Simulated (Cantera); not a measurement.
A perfectly stirred reactor is fed with 6.51 % CH3OH, 8.85 % O2, 84.6 % N2, equivalence ratio 1.1, at 7500 Torr; it is adiabatic with a 573 K inlet, and is followed from long to short residence time, starting on the burning branch (τ in s: 0.36, 0.14, 0.057, 0.023, 0.0091, 0.0036, 0.0014, 0.00058, 0.00023, 9.2e-05).

Detailed kinetics in Cantera: GRI-Mech 3.0 (53 species, 325 reactions). GRI-Mech 3.0 was tuned for natural gas; its chemistry of methanol as a main component is partial and can be far from experiment.

### Question
Predict: blow-out, bracketed by the residence times tried; x(CH3OH) at τ = 0.360 s; x(O2) at τ = 0.360 s; x(CH2O) at τ = 0.360 s; x(CH3) at τ = 0.360 s; x(H2O2) at τ = 0.360 s; x(CH3OH) at τ = 3.60 ms; x(O2) at τ = 3.60 ms; x(CH2O) at τ = 3.60 ms; x(CH3) at τ = 3.60 ms; x(H2O2) at τ = 3.60 ms.

### Answer
```json
{
 "blow_out_bracketed_by_the_residence_times_tried": "burning at 0.580 ms, out at 0.230 ms",
 "x(CH3OH) at τ = 0.360 s": "1.14e-6",
 "x(O2) at τ = 0.360 s": "4.69e-5",
 "x(CH2O) at τ = 0.360 s": "8.66e-7",
 "x(CH3) at τ = 0.360 s": "6.31e-8",
 "x(H2O2) at τ = 0.360 s": "8.55e-9",
 "x(CH3OH) at τ = 3.60 ms": "1.69e-5",
 "x(O2) at τ = 3.60 ms": "0.000748",
 "x(CH2O) at τ = 3.60 ms": "1.26e-5",
 "x(CH3) at τ = 3.60 ms": "1.55e-6",
 "x(H2O2) at τ = 3.60 ms": "2.13e-7"
}
```
